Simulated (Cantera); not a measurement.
An adiabatic, constant-pressure homogeneous reactor starts with C₂H₄ : O₂ : N₂ = 1 : 2.73 : 10.3 (molar parts), equivalence ratio 1.1, at 1550 K and 5.60 bar.

Detailed kinetics in Cantera: GRI-Mech 3.0 (53 species, 325 reactions). GRI-Mech 3.0 was tuned for natural gas; its chemistry of ethylene as a main component is partial and can be far from experiment. Above 3000 K some thermodynamic fits are extrapolated.

One state of this run: T (K) = 2993; x C₂H₄ = <1e-12; x O₂ = 0.0147; x HCO = 2.57e-7; x CH₃ = <1e-12; x NO = 0.0113; x CO = 0.0714. x: mole fraction; the columns are a selection and need not sum to one.

Which value of t (s) does it belong to?
A. 5.00e-6
B. 1.18e-5
C. 0.000368
D. 2.79e-5

C, 0.000368
